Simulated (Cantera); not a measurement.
Cantera with NASA thermochemical tables; ideal gases at 1 bar, condensed phases pure. Values are per mole of reaction as written; species without (g) are pure solids or liquids, kept so even where they would boil at 1 bar.

N2(g) + Li2O = 2 Li(g) + N2O(g)

| T (K) | ΔH° (kJ) | ΔS° (J/K) | ΔG° (kJ) | log10 K |
|---|---|---|---|---|
| 500 | 997.2 | 264.0 | 865.3 | -90.39 |
| 575 | ___ | ___ | ___ | ___ |
| 650 | 995.2 | 260.4 | 825.9 | -66.37 |
| 725 | ___ | ___ | ___ | ___ |
| 800 | 992.7 | 257.0 | 787.1 | -51.39 |
| 875 | 991.4 | 255.4 | 767.9 | -45.84 |
| 950 | 989.8 | 253.7 | 748.8 | -41.17 |
| 1025 | 987.9 | 252.1 | 729.4 | -37.17 |

Task: Some entries are withheld; supply them.

Result: 
- 575, ΔH° (kJ): 996.3
- 575, ΔS° (J/K): 262.2
- 575, ΔG° (kJ): 845.5
- 575, log10 K: -76.81
- 725, ΔH° (kJ): 994.0
- 725, ΔS° (J/K): 258.7
- 725, ΔG° (kJ): 806.5
- 725, log10 K: -58.10
